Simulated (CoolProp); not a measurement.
A simple Rankine cycle with acetone: condensing at 315.15 K, boiler at 0.73 MPa, turbine inlet 403.5 K, turbine efficiency 0.6, pump efficiency 0.6, no recuperator. Each further row changes one setting.

Computed with CoolProp (reference Helmholtz-energy equation of state, Lemmon 2006). It is a short technical equation, of lower accuracy than the large ones.

```json
[
 {"case": "as stated", "thermal efficiency (%)": "10.9", "net work (kJ/kg)": "66.7", "heat in (kJ/kg)": "613", "turbine exit temperature (K)": "335.4", "volume ratio over the turbine": "11.6"},
 {"case": "turbine inlet 423.5 K", "thermal efficiency (%)": "11.1", "net work (kJ/kg)": "72.3", "heat in (kJ/kg)": "654", "turbine exit temperature (K)": "358.7", "volume ratio over the turbine": "11.4"},
 {"case": "condensing temperature 307.15 K", "thermal efficiency (%)": "11.8", "net work (kJ/kg)": "74.5", "heat in (kJ/kg)": "631", "turbine exit temperature (K)": "328.8", "volume ratio over the turbine": "15.7"},
 {"case": "boiler pressure 0.511 MPa", "thermal efficiency (%)": "9.7", "net work (kJ/kg)": "60.6", "heat in (kJ/kg)": "628", "turbine exit temperature (K)": "349.0", "volume ratio over the turbine": "7.96"},
 {"case": "turbine efficiency 0.5", "thermal efficiency (%)": "9.0", "net work (kJ/kg)": "55.3", "heat in (kJ/kg)": "613", "turbine exit temperature (K)": "343.0", "volume ratio over the turbine": "11.9"}
]
```
